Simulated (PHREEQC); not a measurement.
Na2CO3 is added in steps, without added water, to 1 kg of water holding 0.0013 mol/kgw HF and 3.8e-05 mol/kgw FeCl3, at 25 °C. Oxygen is held at 0.21 atm. No CO2 enters from the air. Solids allowed: Goethite, Halite, Nahcolite, Natron. Others were left out.

Base run: PHREEQC, ion-association model, wateq4f.dat. Each further column changes one thing. The table gives pH.

| Na2CO3 added (mol) | base | HF from 0.0013 to 0.00065 mol/kgw | 6.1e-05 mol/kgw K2HPO4 added | diluted 2-fold with water | no solid may form |
|---|---|---|---|---|---|
| 0 | 3.14 | 3.32 | 3.17 | 3.36 | 3.17 |
| 0.00026 | 3.40 | 3.87 | 3.44 | 3.99 | 3.45 |
| 0.00065 | 4.37 | 7.01 | 4.64 | 7.34 | 4.95 |
| 0.00104 | 6.58 | 9.69 | 6.67 | 9.79 | 6.63 |
| 0.0013 | 7.34 | 9.95 | 7.43 | 10.01 | 7.37 |
| 0.00156 | 9.19 | 10.10 | 9.19 | 10.14 | 9.12 |
| 0.00195 | 9.73 | 10.24 | 9.73 | 10.27 | 9.70 |
| 0.00234 | 9.94 | 10.33 | 9.94 | 10.36 | 9.92 |
| 0.0026 | 10.04 | 10.38 | 10.04 | 10.41 | 10.02 |

Fluoro complexes past AlF4- and FeF3 are missing from the database. H3PO4, which wateq4f.dat lacks, is added to it with the constant of phreeqc.dat. In at least one series the solution becomes supersaturated in solids that the run did not let form, among them Goethite. Solids allowed in the column '6.1e-05 mol/kgw K2HPO4 added': Goethite, Strengite, Halite, Nahcolite, Natron.
